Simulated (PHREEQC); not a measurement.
Part of a PHREEQC output (Pitzer model, pitzer.dat) (species under 1e-09 mol/kgw left out):

```
Initial solution 1.

-----------------------------Solution composition------------------------------

	Elements           Molality       Moles

	B                 2.600e-02   2.600e-02
	S(6)              5.000e-01   5.000e-01

----------------------------Description of solution----------------------------

                                       pH  =   0.296      Charge balance
                                       pe  =   4.000
    Specific Conductance (µS/cm,  25°C)  = 164513
                        Density (g/cm³)  =   1.02805
                               Volume (L)  =   1.02199
                        Activity of water  =   0.981
                 Ionic strength (mol/kgw)  =   7.218e-01
                       Mass of water (kg)  =   1.000e+00
                 Total alkalinity (eq/kg)  =  -1.000e+00
                       Temperature (°C)  =  25.00
                  Electrical balance (eq)  =   1.223e-09
 Percent error, 100*(Cat-|An|)/(Cat+|An|)  =   0.00
                               Iterations  =  21
                         Gamma iterations  =   5
                      Osmotic coefficient  =   0.91890
                         Density of water  =   0.99704
                                  Total H  = 1.120904e+02
                                  Total O  = 5.758422e+01

----------------------------Distribution of species----------------------------

                                                    MacInnes  MacInnes
                                MacInnes       Log       Log       Log    mole V
   Species          Molality    Activity  Molality  Activity     Gamma  cm³/mol

   H+              6.109e-01   5.059e-01    -0.214    -0.296    -0.082      0.00
   H2O             5.551e+01   9.814e-01     1.744    -0.008     0.000     18.07
B             2.600e-02
   B(OH)3          2.600e-02   2.610e-02    -1.585    -1.583     0.002     39.23
S(6)          5.000e-01
   HSO4-           3.891e-01   2.787e-01    -0.410    -0.555    -0.145     40.99
   SO4-2           1.109e-01   5.783e-03    -0.955    -2.238    -1.283     18.50

------------------------------Saturation indices-------------------------------

  Phase               SI** log IAP   log K(298 K,   1 atm)

  Boric_acid,s     -1.55     -1.58   -0.03  B(OH)3
  H2O(g)           -1.51     -0.01    1.50  H2O

**For a gas, SI = log10(fugacity). Fugacity = pressure * phi / 1 atm.
  For ideal gases, phi = 1.
```

What share of the S does its main species hold, and what mean charge does dissolved S carry?

HSO4- holds 78 % of the S; over all its species the charge per S is -1.22.

This is a speciation only: nothing precipitates in the calculation. Rows of some solids may be left out of the saturation table. The pe isn't typed and stays at its default of 4, so the indices of metals, sulfur and redox gases mean little.
